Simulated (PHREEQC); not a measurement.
PHREEQC input (ion-association model, wateq4f.dat):

```
SOLUTION 1
  temp 25
  units mmol/kgw
  pH 7 charge
  Cl 4.6
  Sr 2.3
  F 0.074
  Na 0.074
  Si 0.7
END
```

Output (species under 1e-10 mol/kgw left out):

```
Initial solution 1.

-----------------------------Solution composition------------------------------

	Elements           Molality       Moles

	Cl                4.600e-03   4.600e-03
	F                 7.400e-05   7.400e-05
	Na                7.400e-05   7.400e-05
	Si                7.000e-04   7.000e-04
	Sr                2.300e-03   2.300e-03

----------------------------Description of solution----------------------------

                                       pH  =   6.490      Charge balance
                                       pe  =   4.000
                        Activity of water  =   1.000
                 Ionic strength (mol/kgw)  =   6.974e-03
                       Mass of water (kg)  =   1.000e+00
                 Total alkalinity (eq/kg)  =  -3.137e-18
                       Temperature (°C)  =  25.00
                  Electrical balance (eq)  =   1.152e-13
 Percent error, 100*(Cat-|An|)/(Cat+|An|)  =   0.00
                               Iterations  =   4
                                  Total H  = 1.110152e+02
                                  Total O  = 5.550902e+01

----------------------------Distribution of species----------------------------

                                               Log       Log       Log    mole V
   Species          Molality    Activity  Molality  Activity     Gamma  cm³/mol

   H+              3.501e-07   3.236e-07    -6.456    -6.490    -0.034      0.00
   OH-             3.382e-08   3.093e-08    -7.471    -7.510    -0.039     (0)
   H2O             5.551e+01   9.999e-01     1.744    -0.000     0.000     18.07
Cl            4.600e-03
   Cl-             4.600e-03   4.207e-03    -2.337    -2.376    -0.039     (0)
F             7.400e-05
   F-              7.396e-05   6.763e-05    -4.131    -4.170    -0.039     (0)
   HF              3.277e-08   3.283e-08    -7.484    -7.484     0.001     (0)
   NaF             2.635e-09   2.639e-09    -8.579    -8.578     0.001     (0)
Na            7.400e-05
   Na+             7.400e-05   6.782e-05    -4.131    -4.169    -0.038     (0)
   NaF             2.635e-09   2.639e-09    -8.579    -8.578     0.001     (0)
Si            7.000e-04
   H4SiO4          6.997e-04   7.008e-04    -3.155    -3.154     0.001     (0)
   H3SiO4-         3.488e-07   3.193e-07    -6.457    -6.496    -0.038     (0)
Sr            2.300e-03
   Sr+2            2.300e-03   1.636e-03    -2.638    -2.786    -0.148     (0)
   SrOH+           2.825e-10   2.592e-10    -9.549    -9.586    -0.037     (0)

------------------------------Saturation indices-------------------------------

  Phase               SI** log IAP   log K(298 K,   1 atm)

  Chalcedony        0.40     -3.15   -3.55  SiO2
  Cristobalite      0.43     -3.15   -3.59  SiO2
  H2(g)           -20.98    -24.13   -3.15  H2
  H2O(g)           -1.51     -0.00    1.51  H2O
  Halite           -8.13     -6.54    1.58  NaCl
  O2(g)           -41.23    -44.12   -2.89  O2
  Quartz            0.83     -3.15   -3.98  SiO2
  Silicagel        -0.14     -3.15   -3.02  SiO2
  SiO2(a)          -0.44     -3.15   -2.71  SiO2

**For a gas, SI = log10(fugacity). Fugacity = pressure * phi / 1 atm.
  For ideal gases, phi = 1.
```

Precipitation was switched off in this run. Examples of supersaturated solids here: Quartz (slow to form), Chalcedony (slow to form). Others may be too. Complexes and solids missing from the database can't appear. SiF6-2 is the database's only silicon fluoride. Rows of some solids may be left out of the saturation table. The pe isn't typed and stays at its default of 4, so the indices of metals, sulfur and redox gases mean little.
